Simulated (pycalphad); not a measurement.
CALPHAD calculation (pycalphad, COST 507 light-alloy database (1999)), 1 atm. The database dates from 1999; later assessments differ in places, in temperatures and in the compounds included. Kinetics are ignored, which matters at the lower temperatures.

Molar enthalpy of Si-49.9V (at.%) in equilibrium (SER reference):

```tsv
T (°C)	H (kJ/mol)	phases
2577	71.51	liquid
2457	67.04	liquid
2337	62.56	liquid
2217	58.09	liquid
2097	53.61	liquid
1977	49.14	liquid
1937	47.65	liquid
1897	46.16	liquid
1857	40.21	liquid + SI3V5
1737	26.92	liquid + SI3V5
1617	-3.36	SI5V6 + SI2V
1577	-4.58	SI5V6 + SI2V
1497	-7.00	SI5V6 + SI2V
1377	-10.60	SI5V6 + SI2V
1257	-14.15	SI5V6 + SI2V
1137	-18.07	SI3V5 + SI2V
1017	-21.54	SI3V5 + SI2V
897	-24.95	SI3V5 + SI2V
777	-28.32	SI3V5 + SI2V
657	-31.63	SI3V5 + SI2V
537	-34.89	SI3V5 + SI2V
417	-38.07	SI3V5 + SI2V
297	-41.18	SI3V5 + SI2V
```

Cooling from 1897 °C to 1617 °C, across the freezing range, releases 49.5 kJ/mol, or 1250 J/g. The slope is 37 J/(mol K) in the liquid and 30 J/(mol K) just below the solidus, where it includes any heat of precipitation. Liquidus 1887 °C, solidus 1651 °C. Changes were sought between steps of 40 K, so a narrower field can be missed.

Database names, with the compositions (at.%) that they take in these runs: SI3V5: V 62 Si 38; SI5V6: V 55 Si 45; SI2V: Si 67 V 33.
